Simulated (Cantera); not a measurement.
Cantera run, input and output.

```python
import numpy as np
import cantera as ct

gas = ct.Solution("gri30.yaml")
gas.TPX = 1125, 79000, {'C2H4': 0.0062, 'O2': 0.0021, 'N2': 1}
reactor = ct.IdealGasConstPressureReactor(gas, energy="off", clone=False)
net = ct.ReactorNet([reactor])
net.rtol, net.atol = 1e-08, 1e-18
show = ['C2H4', 'O2', 'C2H2', 'N2O', 'CH4']
times = np.geomspace(1e-06, 100, 10)

steps = ct.SolutionArray(gas, extra=["t"])
rows = []
print(f"{'t/s':>10s}{'T/K':>9s}{'P/Pa':>11s}" + "".join(f"{s:>11s}" for s in show))
for t in times:
    while net.time < t:
        t_next = net.step()
        steps.append(gas.state, t=t_next)
    rows.append([np.interp(t, steps.t, y) for y in (steps.T, steps.P, *steps(*show).X.T)])
    print(f"{t:10.3e}{rows[-1][0]:9.1f}{rows[-1][1]:11.4g}" + "".join(f"{x:11.3e}" for x in rows[-1][2:]))
rate = np.gradient(steps.T, steps.t)
print("integrator steps:", len(steps.t))
if steps.T.max() > steps.T[0] + 200:
    print(f"time of steepest temperature rise: {steps.t[rate.argmax()]:.4e} s")
gas.TPX = 1125, 79000, {'C2H4': 0.0062, 'O2': 0.0021, 'N2': 1}
gas.equilibrate("TP")
print(f"equilibrium (TP): T = {gas.T:.1f} K  " + "  ".join(f"{s} {gas[s].X[0]:.3e}" for s in show))
```

Output:

```
       t/s      T/K       P/Pa       C2H4         O2       C2H2        N2O        CH4
 1.000e-06   1125.0    7.9e+04  6.149e-03  2.083e-03  7.489e-12  1.964e-20  1.899e-22
 7.743e-06   1125.0    7.9e+04  6.149e-03  2.083e-03  5.799e-11  1.523e-19  1.624e-19
 5.995e-05   1125.0    7.9e+04  6.149e-03  2.083e-03  4.490e-10  1.193e-18  9.405e-17
 4.642e-04   1125.0    7.9e+04  6.149e-03  2.083e-03  3.477e-09  1.066e-17  4.453e-14
 3.594e-03   1125.0    7.9e+04  6.144e-03  2.079e-03  8.961e-07  1.381e-12  7.497e-08
 2.783e-02   1125.0    7.9e+04  4.267e-03  7.112e-04  4.481e-04  3.935e-10  2.529e-04
 2.154e-01   1125.0    7.9e+04  3.062e-03  9.123e-05  1.188e-03  5.749e-10  5.296e-04
 1.668e+00   1125.0    7.9e+04  2.087e-03  7.088e-06  2.100e-03  5.150e-10  6.469e-04
 1.292e+01   1125.0    7.9e+04  1.292e-03  2.649e-07  2.884e-03  2.409e-10  6.660e-04
 1.000e+02   1125.0    7.9e+04  6.466e-04  2.831e-12  3.518e-03  1.275e-12  6.814e-04
integrator steps: 1969
equilibrium (TP): T = 1125.0 K  C2H4 7.107e-05  O2 1.286e-31  C2H2 3.502e-04  N2O 6.820e-24  CH4 1.328e-03
```

Computed with Cantera and GRI-Mech 3.0 (53 species, 325 reactions). GRI-Mech 3.0 was tuned for natural gas; its chemistry of ethylene as a main component is partial and can be far from experiment. GRI-Mech 3.0 stops at C3 and has no aromatics, soot or wall deposition, so with more carbon than oxygen in the feed, carbon stays in small species such as C2H2 where larger ones or solid carbon would form.
